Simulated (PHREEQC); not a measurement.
PHREEQC input (ion-association model, wateq4f.dat):

```
SOLUTION 1
  temp 25
  units mmol/kgw
  pH 7 charge
  S(6) 0.11
  Rb 0.22
  Br 0.086
  Ca 0.043
END
```

Output (species under 1e-12 mol/kgw left out):

```
Initial solution 1.

-----------------------------Solution composition------------------------------

	Elements           Molality       Moles

	Br                8.600e-05   8.600e-05
	Ca                4.300e-05   4.300e-05
	Rb                2.200e-04   2.200e-04
	S(6)              1.100e-04   1.100e-04

----------------------------Description of solution----------------------------

                                       pH  =   7.002      Charge balance
                                       pe  =   4.000
                        Activity of water  =   1.000
                 Ionic strength (mol/kgw)  =   4.561e-04
                       Mass of water (kg)  =   1.000e+00
                 Total alkalinity (eq/kg)  =  -5.333e-19
                       Temperature (°C)  =  25.00
                  Electrical balance (eq)  =  -8.370e-14
 Percent error, 100*(Cat-|An|)/(Cat+|An|)  =  -0.00
                               Iterations  =   3
                                  Total H  = 1.110124e+02
                                  Total O  = 5.550666e+01

----------------------------Distribution of species----------------------------

                                               Log       Log       Log    mole V
   Species          Molality    Activity  Molality  Activity     Gamma  cm³/mol

   OH-             1.029e-07   1.005e-07    -6.987    -6.998    -0.011     (0)
   H+              1.020e-07   9.965e-08    -6.991    -7.002    -0.010      0.00
   H2O             5.551e+01   1.000e+00     1.744    -0.000     0.000     18.07
Br            8.600e-05
   Br-             8.600e-05   8.393e-05    -4.066    -4.076    -0.011     (0)
Ca            4.300e-05
   Ca+2            4.224e-05   3.835e-05    -4.374    -4.416    -0.042     (0)
   CaSO4           7.585e-07   7.586e-07    -6.120    -6.120     0.000     (0)
   CaOH+           6.542e-11   6.386e-11   -10.184   -10.195    -0.010     (0)
Rb            2.200e-04
   Rb+             2.200e-04   2.147e-04    -3.658    -3.668    -0.011     (0)
S(6)          1.100e-04
   SO4-2           1.092e-04   9.915e-05    -3.962    -4.004    -0.042     (0)
   CaSO4           7.585e-07   7.586e-07    -6.120    -6.120     0.000     (0)
   HSO4-           9.842e-10   9.606e-10    -9.007    -9.017    -0.011     (0)

------------------------------Saturation indices-------------------------------

  Phase               SI** log IAP   log K(298 K,   1 atm)

  Gypsum           -3.84     -8.42   -4.58  CaSO4:2H2O
  H2(g)           -22.00    -25.15   -3.15  H2
  H2O(g)           -1.51     -0.00    1.51  H2O
  O2(g)           -39.18    -42.07   -2.89  O2
  Portlandite     -13.21      9.59   22.80  Ca(OH)2

**For a gas, SI = log10(fugacity). Fugacity = pressure * phi / 1 atm.
  For ideal gases, phi = 1.
```

Precipitation was switched off in this run. Rows of some solids may be left out of the saturation table. The pe isn't typed and stays at its default of 4, so the indices of metals, sulfur and redox gases mean little.
